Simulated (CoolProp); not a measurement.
A single-stage vapour-compression cycle with the fluid: evaporating at 297.15 K (dew point), condensing at 362.15 K (bubble point), superheat 0 K, subcooling 8 K, compressor efficiency 0.75, no pressure losses. The same conditions are run with several fluids, on thermodynamics alone (safety and materials aside).

Computed with CoolProp (reference Helmholtz-energy equation of state of each fluid (R11: Jacobsen 1992; R1234ze(Z): Akasaka 2019; dimethyl ether: Wu 2011; cyclohexane: Zhou 2014; methanol: de Reuck 1993)).

| fluid | cooling COP | pressure ratio | discharge temperature (K) | refrigerating effect (kJ/kg) | volumetric capacity (kJ/m³) |
|---|---|---|---|---|---|
| R11 | 2.84 | 6.31 | 381.7 | 129 | 763 |
| R1234ze(Z) | 2.60 | 6.18 | 370.5 | 129 | 1100 |
| dimethyl ether | 2.51 | 4.65 | 384.3 | 252 | 3040 |
| cyclohexane | 2.87 | 10.4 | 367.8 | 280 | 119 |
| methanol | 2.94 | 15.3 | 502.3 | 1010 | 217 |
